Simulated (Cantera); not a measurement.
**Reactions in the system F-Mg-N**

Cantera with NASA thermochemical tables; ideal gases at 1 bar, condensed phases pure. Values are per mole of reaction as written; species without (g) are pure solids or liquids, kept so even where they would boil at 1 bar.

2 NF3(g) + 3 Mg(g) ⇌ 2 N(g) + 3 MgF2

```csv
T (K),ΔH° (kJ),ΔS° (J/K),ΔG° (kJ),log10 K
1998,-2311.1,-251.2,-1809.2,47.30
2098,-2301.9,-246.7,-1784.3,44.42
2198,-2292.8,-242.5,-1759.9,41.82
2298,-2283.8,-238.5,-1735.8,39.46
2398,-2274.8,-234.6,-1712.2,37.30
2498,-2265.9,-231.0,-1688.9,35.32
2598,-2257.1,-227.5,-1666.0,33.50
2698,-2248.3,-224.2,-1643.4,31.82
2798,-2239.5,-221.0,-1621.1,30.26
2898,-2230.8,-218.0,-1599.2,28.82
2998,-2222.2,-215.0,-1577.5,27.49
```
